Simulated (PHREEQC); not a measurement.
PHREEQC input (ion-association model, wateq4f.dat):

```
SOLUTION 1
  temp 25
  units mmol/kgw
  pH 7 charge
  N(5) 28.065
  Pb 14
  K 0.065
END
```

Output:

```
Initial solution 1.

-----------------------------Solution composition------------------------------

	Elements           Molality       Moles

	K                 6.500e-05   6.500e-05
	N(5)              2.807e-02   2.807e-02
	Pb                1.400e-02   1.400e-02

----------------------------Description of solution----------------------------

                                       pH  =   4.873      Charge balance
                                       pe  =   4.000
                        Activity of water  =   0.999
                 Ionic strength (mol/kgw)  =   3.769e-02
                       Mass of water (kg)  =   1.000e+00
                 Total alkalinity (eq/kg)  =  -1.649e-14
                       Temperature (°C)  =  25.00
                  Electrical balance (eq)  =  -4.701e-14
 Percent error, 100*(Cat-|An|)/(Cat+|An|)  =  -0.00
                               Iterations  =   8
                                  Total H  = 1.110125e+02
                                  Total O  = 5.559043e+01

----------------------------Distribution of species----------------------------

                                               Log       Log       Log    mole V
   Species          Molality    Activity  Molality  Activity     Gamma  cm³/mol

   H+              1.548e-05   1.339e-05    -4.810    -4.873    -0.063      0.00
   OH-             9.000e-10   7.470e-10    -9.046    -9.127    -0.081     (0)
   H2O             5.551e+01   9.993e-01     1.744    -0.000     0.000     18.07
H(0)          2.518e-21
   H2              1.259e-21   1.270e-21   -20.900   -20.896     0.004     (0)
K             6.500e-05
   K+              6.500e-05   5.402e-05    -4.187    -4.267    -0.080     (0)
N(5)          2.807e-02
   NO3-            2.588e-02   2.137e-02    -1.587    -1.670    -0.083     (0)
   PbNO3+          2.187e-03   1.831e-03    -2.660    -2.737    -0.077     (0)
O(0)          0.000e+00
   O2              0.000e+00   0.000e+00   -50.592   -50.588     0.004     (0)
Pb            1.400e-02
   Pb+2            1.179e-02   5.794e-03    -1.928    -2.237    -0.309     (0)
   PbNO3+          2.187e-03   1.831e-03    -2.660    -2.737    -0.077     (0)
   PbOH+           1.007e-05   8.430e-06    -4.997    -5.074    -0.077     (0)
   Pb2OH+3         5.409e-06   1.093e-06    -5.267    -5.961    -0.694     (0)
   Pb(OH)2         2.426e-10   2.447e-10    -9.615    -9.611     0.004     (0)
   Pb3(OH)4+2      1.618e-11   7.950e-12   -10.791   -11.100    -0.309     (0)
   Pb(OH)3-        2.504e-16   2.097e-16   -15.601   -15.678    -0.077     (0)
   Pb(OH)4-2       7.294e-23   3.584e-23   -22.137   -22.446    -0.309     (0)

------------------------------Saturation indices-------------------------------

  Phase               SI** log IAP   log K(298 K,   1 atm)

  H2(g)           -17.75    -20.90   -3.15  H2
  H2O(g)           -1.51     -0.00    1.51  H2O
  Litharge         -5.21      7.51   12.72  PbO
  Massicot         -5.40      7.51   12.91  PbO
  Minium          -33.42     40.27   73.69  Pb3O4
  O2(g)           -47.70    -50.59   -2.89  O2
  Pb(OH)2          -0.64      7.51    8.15  Pb(OH)2
  Pb2O(OH)2       -11.18     15.02   26.20  PbO:Pb(OH)2
  Pb2O3           -28.28     32.76   61.04  Pb2O3
  PbMetal         -14.51    -10.24    4.27  Pb
  PbO:0.3H2O       -5.47      7.51   12.98  PbO:0.33H2O
  Plattnerite     -24.05     25.25   49.30  PbO2

**For a gas, SI = log10(fugacity). Fugacity = pressure * phi / 1 atm.
  For ideal gases, phi = 1.
```

No solid was allowed to form. Rows of some solids may be left out of the saturation table. The pe isn't typed and stays at its default of 4, so the indices of metals, sulfur and redox gases mean little.
